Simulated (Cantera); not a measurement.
A freely propagating, adiabatic, planar premixed flame of CH4 : H2 : O2 : N2 = 1 : 0.075 : 3.13 : 11 (molar parts), equivalence ratio 0.65, unburnt at 475 K and 1.00 atm; mixture-averaged transport, grid criteria slope 0.08 and curve 0.16, no radiation.

Model: GRI-Mech 3.0 (53 species, 325 reactions), integrated in Cantera. Burning velocities carry a grid error of a few per cent, more on coarse grids.

### Question
How do the results move with these cheaper or finer settings: unity-Lewis-number transport; multicomponent transport; multicomponent+Soret transport; grid criteria slope 0.5, curve 1; grid criteria slope 0.25, curve 0.5; grid criteria slope 0.03, curve 0.06?

### Answer
```csv
setting,laminar burning velocity,thermal thickness,peak x(CH2CO),peak x(H2O2),grid points
as above,52.2 cm/s,0.474 mm,4.56e-5,2.93e-5,133
unity-Lewis-number transport,49.0 cm/s,0.453 mm,3.09e-5,1.25e-5,138
multicomponent transport,52.7 cm/s,0.478 mm,4.67e-5,2.87e-5,133
multicomponent+Soret transport,51.6 cm/s,0.482 mm,4.56e-5,2.90e-5,133
"grid criteria slope 0.5, curve 1",59.1 cm/s,0.523 mm,4.48e-5,3.35e-5,32
"grid criteria slope 0.25, curve 0.5",54.3 cm/s,0.485 mm,4.52e-5,3.01e-5,56
"grid criteria slope 0.03, curve 0.06",51.6 cm/s,0.469 mm,4.60e-5,2.87e-5,334
```
The base run took very roughly 15 core-seconds.
Unity Lewis numbers drop preferential diffusion, which matters most where H2 and H carry the flame; Soret adds thermal diffusion.
